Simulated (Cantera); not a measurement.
An isothermal, constant-pressure homogeneous reactor starts with 1.43 % C₂H₄, 3.24 % O₂, 95.3 % N₂, equivalence ratio 1.3, at 1523 K and 220000 Pa.

Model: GRI-Mech 3.0 (53 species, 325 reactions), integrated in Cantera. GRI-Mech 3.0 was tuned for natural gas; its chemistry of ethylene as a main component is partial and can be far from experiment. The temperature is held fixed by assumption; the heat of reaction is taken as removed at once.

x: mole fraction; the columns are a selection and need not sum to one.

| t (s) | x C₂H₄ | x O₂ | x CH₂ | x H₂ | x C₂H |
|---|---|---|---|---|---|
| 8.00e-6 | 0.0143 | 0.0324 | 3.19e-12 | 2.47e-6 | <1e-12 |
| 2.62e-5 | 0.0142 | 0.0323 | 2.28e-8 | 4.80e-5 | 4.20e-10 |
| 8.58e-5 | … | … | … | … | … |
| 0.000281 | <1e-12 | 0.000642 | <1e-12 | 0.00533 | <1e-12 |
| 0.000921 | <1e-12 | 2.88e-5 | <1e-12 | 0.00688 | <1e-12 |
| 0.00302 | <1e-12 | 1.88e-6 | <1e-12 | 0.00716 | <1e-12 |
| 0.00988 | <1e-12 | 1.41e-7 | <1e-12 | 0.00721 | <1e-12 |
| 0.0324 | <1e-12 | 1.04e-8 | <1e-12 | 0.00722 | <1e-12 |
| 0.106 | <1e-12 | 8.19e-10 | <1e-12 | 0.00722 | <1e-12 |
| 0.347 | <1e-12 | 1.17e-10 | <1e-12 | 0.00721 | <1e-12 |
| 1.14 | <1e-12 | 5.09e-11 | <1e-12 | 0.00721 | <1e-12 |
| 3.73 | <1e-12 | 3.19e-11 | <1e-12 | 0.00721 | <1e-12 |
| 12.2 | <1e-12 | 2.61e-11 | <1e-12 | 0.00721 | <1e-12 |
| 40.0 | <1e-12 | 2.59e-11 | <1e-12 | 0.00721 | <1e-12 |

Task: Some entries are withheld; supply them.

Result: 
- 8.58e-5, x C₂H₄: 0.000345
- 8.58e-5, x O₂: 0.0101
- 8.58e-5, x CH₂: 1.35e-5
- 8.58e-5, x H₂: 0.00886
- 8.58e-5, x C₂H: 4.42e-7
